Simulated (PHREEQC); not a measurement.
PHREEQC input (ion-association model, phreeqc.dat):

```
SOLUTION_MASTER_SPECIES
  Tma  Tma+  0  Tma  74.145  # tetramethylammonium, taken as a free cation
SOLUTION_SPECIES
  Tma+ = Tma+
    -log_k 0
    -gamma 4.0 0
SOLUTION 1
  temp 25
  units mol/kgw
  pH 7 charge
  F 0.1361
  Tma 0.0061
END
```

Output:

```
Initial solution 1.

-----------------------------Solution composition------------------------------

	Elements           Molality       Moles

	F                 1.361e-01   1.361e-01
	Tma               6.100e-03   6.100e-03

----------------------------Description of solution----------------------------

                                       pH  =   2.081      Charge balance
                                       pe  =   4.000
    Specific Conductance (µS/cm,  25°C)  = 3501
                        Density (g/cm³)  =   0.99867
                               Volume (L)  =   1.00451
                        Activity of water  =   0.998
                 Ionic strength (mol/kgw)  =   1.534e-02
                       Mass of water (kg)  =   1.000e+00
                 Total alkalinity (eq/kg)  =  -1.300e-01
                       Temperature (°C)  =  25.00
                  Electrical balance (eq)  =  -1.856e-11
 Percent error, 100*(Cat-|An|)/(Cat+|An|)  =  -0.00
                               Iterations  =   8
                                  Total H  = 1.111424e+02
                                  Total O  = 5.550622e+01

----------------------------Distribution of species----------------------------

                                               Log       Log       Log    mole V
   Species          Molality    Activity  Molality  Activity     Gamma  cm³/mol

   H+              9.241e-03   8.308e-03    -2.034    -2.081    -0.046      0.00
   OH-             1.380e-12   1.215e-12   -11.860   -11.915    -0.055     -4.00
   H2O             5.551e+01   9.975e-01     1.744    -0.001     0.000     18.07
F             1.361e-01
   HF              1.160e-01   1.164e-01    -0.935    -0.934     0.002     12.50
   F-              1.061e-02   9.346e-03    -1.974    -2.029    -0.055     -1.23
   HF2-            4.727e-03   4.175e-03    -2.325    -2.379    -0.054     22.15
H(0)          9.738e-16
   H2              4.869e-16   4.886e-16   -15.313   -15.311     0.002     28.61
O(0)          0.000e+00
   O2              0.000e+00   0.000e+00   -61.762   -61.760     0.002     30.40
Tma           6.100e-03
   Tma+            6.100e-03   5.383e-03    -2.215    -2.269    -0.054     (0)

------------------------------Saturation indices-------------------------------

  Phase               SI** log IAP   log K(298 K,   1 atm)

  H2(g)           -12.21    -15.31   -3.10  H2
  H2O(g)           -1.50     -0.00    1.50  H2O
  O2(g)           -58.87    -61.76   -2.89  O2

**For a gas, SI = log10(fugacity). Fugacity = pressure * phi / 1 atm.
  For ideal gases, phi = 1.
```

No solid was allowed to form. Complexes and solids missing from the database can't appear. (CH3)4N+ isn't in the database: it is added as a free cation with an ion size of 4 Å. Rows of some solids may be left out of the saturation table. The pe isn't typed and stays at its default of 4, so the indices of metals, sulfur and redox gases mean little. The printed conductance leaves out ions that have no diffusion coefficient in the database.
